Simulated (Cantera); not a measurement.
A closed system holds: 1 mol SiC, 0.67 mol CO2, 4.8 mol N2, at 9.20 bar.

These are equilibrium values from Cantera (NASA tables, ideal gas, pure condensed phases), not measurements of a reactor. Candidate condensed phases: C, Si, SiC, SiO2, Si2N2O, Si3N4; 34 gas species. N2 is the only nitrogen source here; it is nearly inert below about 1500 K, so the nitride shown seldom forms there in practice. Mutual solubility and eutectic melting of coexisting phases are not modelled. The tables hold silica as quartz up to 1696 K and as liquid above; real silica turns to tridymite and cristobalite and melts near 1996 K. Equilibrium is a limit: real reactors are often held back by kinetics, nucleation or transport.

Task: Which condensed phases are stable at each of these points (T (°C)): 1000, 1100, 1200, 1300, 1400, 1500, 1600, 1700, 1800?

Result: 
```csv
T (°C),condensed phases,Si condensed (%)
1000,C(graphite) + SiO2(β-quartz) + Si2N2O(s),100.0
1100,C(graphite) + SiO2(β-quartz) + Si2N2O(s),100.0
1200,C(graphite) + SiO2(β-quartz) + Si2N2O(s),100.0
1300,C(graphite) + Si2N2O(s),100.0
1400,C(graphite) + Si2N2O(s),100.0
1500,C(graphite) + Si2N2O(s),100.0
1600,C(graphite) + Si2N2O(s),99.9
1700,C(graphite) + Si2N2O(s),99.8
1800,C(graphite) + Si2N2O(s),99.3
```

From 1000 °C to 1200 °C the condensed part is C(graphite) + SiO2(β-quartz) + Si2N2O(s). From 1300 °C to 1800 °C the condensed part is C(graphite) + Si2N2O(s).
